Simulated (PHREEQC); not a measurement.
PHREEQC input (ion-association model, phreeqc.dat):

```
SOLUTION 1
  temp 25
  units mol/kgw
  pH 7 charge
  F 0.061228
  Si 3.8e-05
  Cl 0.27
  C(4) 1 CO2(g) -3.4
END
```

Output (species under 1e-10 mol/kgw left out):

```
Initial solution 1.

-----------------------------Solution composition------------------------------

	Elements           Molality       Moles

	C(4)              1.273e-05   1.273e-05  Equilibrium with CO2(g)
	Cl                2.700e-01   2.700e-01
	F                 6.123e-02   6.123e-02
	Si                3.800e-05   3.800e-05

----------------------------Description of solution----------------------------

                                       pH  =   0.672      Charge balance
                                       pe  =   4.000
    Specific Conductance (µS/cm,  25°C)  = 88153
                        Density (g/cm³)  =   1.00232
                               Volume (L)  =   1.00873
                        Activity of water  =   0.990
                 Ionic strength (mol/kgw)  =   2.705e-01
                       Mass of water (kg)  =   1.000e+00
                 Total alkalinity (eq/kg)  =  -3.312e-01
                       Total CO2 (mol/kg)  =   1.273e-05
                       Temperature (°C)  =  25.00
                  Electrical balance (eq)  =  -1.040e-13
 Percent error, 100*(Cat-|An|)/(Cat+|An|)  =  -0.00
                               Iterations  =  27
                                  Total H  = 1.113435e+02
                                  Total O  = 5.550624e+01

----------------------------Distribution of species----------------------------

                                               Log       Log       Log    mole V
   Species          Molality    Activity  Molality  Activity     Gamma  cm³/mol

   H+              2.704e-01   2.126e-01    -0.568    -0.672    -0.105      0.00
   H2O             5.551e+01   9.898e-01     1.744    -0.004     0.000     18.07
C(4)          1.273e-05
   CO2             1.273e-05   1.355e-05    -4.895    -4.868     0.027     34.43
Cl            2.700e-01
   Cl-             2.700e-01   1.872e-01    -0.569    -0.728    -0.159     18.52
F             6.123e-02
   HF              6.057e-02   6.446e-02    -1.218    -1.191     0.027     12.50
   F-              2.963e-04   2.022e-04    -3.528    -3.694    -0.166     -0.86
   HF2-            6.794e-05   5.000e-05    -4.168    -4.301    -0.133     22.52
   SiF6-2          3.800e-05   1.018e-05    -4.420    -4.992    -0.572     44.41
Si            3.800e-05
   SiF6-2          3.800e-05   1.018e-05    -4.420    -4.992    -0.572     44.41

------------------------------Saturation indices-------------------------------

  Phase               SI** log IAP   log K(298 K,   1 atm)

  Chalcedony       -6.77    -10.33   -3.55  SiO2
  CO2(g)           -3.40     -4.87   -1.47  CO2	 Pressure   0.0 atm, phi 1.000
  H2(g)            -9.39    -12.49   -3.10  H2
  H2O(g)           -1.51     -0.00    1.50  H2O
  O2(g)           -64.51    -67.40   -2.89  O2
  Quartz           -6.35    -10.33   -3.98  SiO2
  SiO2(a)          -7.61    -10.33   -2.71  SiO2

**For a gas, SI = log10(fugacity). Fugacity = pressure * phi / 1 atm.
  For ideal gases, phi = 1.
```

This is a speciation only: nothing precipitates in the calculation. SiF6-2 is the database's only silicon fluoride. Rows of some solids may be left out of the saturation table. The pe isn't typed and stays at its default of 4, so the indices of metals, sulfur and redox gases mean little.
